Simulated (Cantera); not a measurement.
Input (Python, Cantera) and output of one run.

```python
import numpy as np
import cantera as ct

gas_names = """
    O3 CO2 Mg CO
""".split()
cond_names = """
    MgO(s) MgO(L) Mg(cr) Mg(L) MgCO3(s)
""".split()


# ... load() reads the species with a 1 bar reference pressure and builds the phases ...
species = {s.name: s for s in load("nasa_gas.yaml", gas_names) + load("nasa_condensed.yaml", cond_names)}
# Each term lists the table entries of one substance; the one whose range holds T is used.
reactions = {
    '3 MgO = 3 Mg + O3(g)':
        [(-3, ['MgO(s)', 'MgO(L)']), (3, ['Mg(cr)', 'Mg(L)']), (1, ['O3'])],
    '2 CO2(g) + Mg(g) = MgCO3 + CO(g)':
        [(-2, ['CO2']), (-1, ['Mg']), (1, ['MgCO3(s)']), (1, ['CO'])],
}


def pick(names, T):
    return next(species[n] for n in names if species[n].thermo.min_temp <= T <= species[n].thermo.max_temp)


results = []
for label, terms in reactions.items():
    print(label)
    print("     T/K   dH/kJ  dS/(J/K)   dG/kJ   log10 K")
    for T in [300, 750, 800, 850, 900, 950, 1000]:
        used = [(nu, pick(names, T)) for nu, names in terms]
        dH = sum(nu * s.thermo.h(T) for nu, s in used) / 1e6
        dS = sum(nu * s.thermo.s(T) for nu, s in used) / 1e3
        dG = dH - T * dS / 1e3
        logK = -dG * 1e6 / (ct.gas_constant * T * np.log(10))
        results.append((label, T, dH, dS, dG, logK, [s.name for _, s in used]))
        print(f"{T:8g} {dH:8.1f} {dS:8.1f} {dG:8.1f} {logK:8.2f}")
```

It prints:

```
3 MgO = 3 Mg + O3(g)
     T/K   dH/kJ  dS/(J/K)   dG/kJ   log10 K
     300   1945.6    255.8   1868.8  -325.38
     750   1943.0    251.1   1754.7  -122.21
     800   1942.8    250.8   1742.2  -113.75
     850   1942.7    250.6   1729.6  -106.29
     900   1942.6    250.5   1717.1   -99.66
     950   1967.9    278.0   1703.8   -93.68
    1000   1968.2    278.3   1689.9   -88.27
2 CO2(g) + Mg(g) = MgCO3 + CO(g)
     T/K   dH/kJ  dS/(J/K)   dG/kJ   log10 K
     300   -582.3   -312.6   -488.5    85.06
     750   -573.0   -295.0   -351.8    24.50
     800   -571.5   -293.1   -337.1    22.01
     850   -570.0   -291.2   -322.5    19.82
     900   -568.3   -289.3   -307.9    17.87
     950   -566.6   -287.5   -293.5    16.14
    1000   -564.9   -285.7   -279.2    14.58
```

Standard-state values (1 bar) from the NASA 1993 polynomials, evaluated with Cantera. Condensed species are held in their standard states even where they would react or evaporate.
